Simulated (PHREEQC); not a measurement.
Part of a PHREEQC output (ion-association model, wateq4f.dat) (species under 1e-09 mol/kgw left out):

```
Initial solution 1.

-----------------------------Solution composition------------------------------

	Elements           Molality       Moles

	Cl                1.100e-01   1.100e-01
	N(-3)             1.113e-01   1.113e-01

----------------------------Description of solution----------------------------

                                       pH  =   6.727      Charge balance
                                       pe  =   4.000
                        Activity of water  =   0.996
                 Ionic strength (mol/kgw)  =   1.100e-01
                       Mass of water (kg)  =   1.000e+00
                 Total alkalinity (eq/kg)  =   1.300e-03
                       Temperature (°C)  =  50.00
                  Electrical balance (eq)  =  -2.643e-13
 Percent error, 100*(Cat-|An|)/(Cat+|An|)  =  -0.00
                               Iterations  =   4
                                  Total H  = 1.114563e+02
                                  Total O  = 5.550622e+01

----------------------------Distribution of species----------------------------

                                               Log       Log       Log    mole V
   Species          Molality    Activity  Molality  Activity     Gamma  cm³/mol

   OH-             3.786e-07   2.820e-07    -6.422    -6.550    -0.128     (0)
   H+              2.301e-07   1.875e-07    -6.638    -6.727    -0.089      0.00
   H2O             5.551e+01   9.962e-01     1.744    -0.002     0.000     18.23
Cl            1.100e-01
   Cl-             1.100e-01   8.225e-02    -0.959    -1.085    -0.126     (0)
N(-3)         1.113e-01
   NH4+            1.100e-01   8.431e-02    -0.959    -1.074    -0.116     (0)
   NH3             1.300e-03   1.300e-03    -2.886    -2.886     0.000     (0)

------------------------------Saturation indices-------------------------------

  Phase               SI** log IAP   log K(323 K,   1 atm)

  H2(g)           -21.45    -24.70   -3.25  H2
  H2O(g)           -0.91     -0.00    0.91  H2O
  NH3(g)           -4.19     -2.89    1.31  NH3
  O2(g)           -32.50    -35.53   -3.03  O2

**For a gas, SI = log10(fugacity). Fugacity = pressure * phi / 1 atm.
  For ideal gases, phi = 1.
```

Q: What share of the N does its main species hold, and what mean charge does dissolved N carry?

A: NH4+ holds 99 % of the N; over all its species the charge per N is 0.99.

This is a speciation only: nothing precipitates in the calculation. At this temperature some constants are extrapolated from 25 °C, and those without enthalpy data are left unchanged. Rows of some solids may be left out of the saturation table. The pe isn't typed and stays at its default of 4, so the indices of metals, sulfur and redox gases mean little. Solids whose constants lack an enthalpy keep their 25 °C log K in the table.
